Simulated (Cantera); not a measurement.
What does this Cantera script print?

```python
import numpy as np
import cantera as ct

gas_names = """
    O NO N2O N2
""".split()
cond_names = """
    V(cr) V(L) V2O5(s) V2O5(L) VO(s) VO(L) V2O4(I) V2O4(II) V2O4(L) VN(s)
""".split()


# ... load() reads the species with a 1 bar reference pressure and builds the phases ...
species = {s.name: s for s in load("nasa_gas.yaml", gas_names) + load("nasa_condensed.yaml", cond_names)}
# Each term lists the table entries of one substance; the one whose range holds T is used.
reactions = {
    '5 O(g) + 2 V = V2O5':
        [(-5, ['O']), (-2, ['V(cr)', 'V(L)']), (1, ['V2O5(s)', 'V2O5(L)'])],
    '2 VO + 4 NO(g) = V2O4 + 2 N2O(g)':
        [(-2, ['VO(s)', 'VO(L)']), (-4, ['NO']), (1, ['V2O4(I)', 'V2O4(II)', 'V2O4(L)']), (2, ['N2O'])],
    '2 V2O5 + 6 VN = 3 N2(g) + 10 VO':
        [(-2, ['V2O5(s)', 'V2O5(L)']), (-6, ['VN(s)']), (3, ['N2']), (10, ['VO(s)', 'VO(L)'])],
}


def pick(names, T):
    return next(species[n] for n in names if species[n].thermo.min_temp <= T <= species[n].thermo.max_temp)


results = []
for label, terms in reactions.items():
    print(label)
    print("     T/K   dH/kJ  dS/(J/K)   dG/kJ   log10 K")
    for T in [300, 800, 900, 1000, 1100, 1200, 1300, 1400]:
        used = [(nu, pick(names, T)) for nu, names in terms]
        dH = sum(nu * s.thermo.h(T) for nu, s in used) / 1e6
        dS = sum(nu * s.thermo.s(T) for nu, s in used) / 1e3
        dG = dH - T * dS / 1e3
        logK = -dG * 1e6 / (ct.gas_constant * T * np.log(10))
        results.append((label, T, dH, dS, dG, logK, [s.name for _, s in used]))
        print(f"{T:8g} {dH:8.1f} {dS:8.1f} {dG:8.1f} {logK:8.2f}")
```

It prints:

```
5 O(g) + 2 V = V2O5
     T/K   dH/kJ  dS/(J/K)   dG/kJ   log10 K
     300  -2796.5   -732.8  -2576.7   448.63
     800  -2795.8   -734.6  -2208.1   144.17
     900  -2794.2   -732.7  -2134.7   123.89
    1000  -2727.4   -662.0  -2065.5   107.89
    1100  -2724.9   -659.5  -1999.4    94.94
    1200  -2722.5   -657.5  -1933.5    84.16
    1300  -2720.3   -655.7  -1867.9    75.05
    1400  -2718.3   -654.2  -1802.4    67.25
2 VO + 4 NO(g) = V2O4 + 2 N2O(g)
     T/K   dH/kJ  dS/(J/K)   dG/kJ   log10 K
     300   -765.5   -377.7   -652.2   113.56
     800   -752.5   -345.6   -476.0    31.08
     900   -751.0   -343.9   -441.5    25.62
    1000   -749.6   -342.4   -407.2    21.27
    1100   -748.2   -341.0   -373.0    17.71
    1200   -746.9   -339.9   -339.0    14.76
    1300   -745.6   -338.9   -305.1    12.26
    1400   -744.5   -338.1   -271.2    10.12
2 V2O5 + 6 VN = 3 N2(g) + 10 VO
     T/K   dH/kJ  dS/(J/K)   dG/kJ   log10 K
     300     86.4    481.0    -57.9    10.08
     800     91.6    494.9   -304.4    19.87
     900     92.2    495.7   -353.9    20.54
    1000    -36.6    359.1   -395.7    20.67
    1100    -36.2    359.5   -431.6    20.50
    1200    -34.7    360.8   -467.6    20.36
    1300    -32.1    362.9   -503.8    20.24
    1400    -28.5    365.6   -540.2    20.16
```

Standard-state values (1 bar) from the NASA 1993 polynomials, evaluated with Cantera. VN, VO: taken at fixed stoichiometry. Condensed species are held in their standard states even where they would react or evaporate.
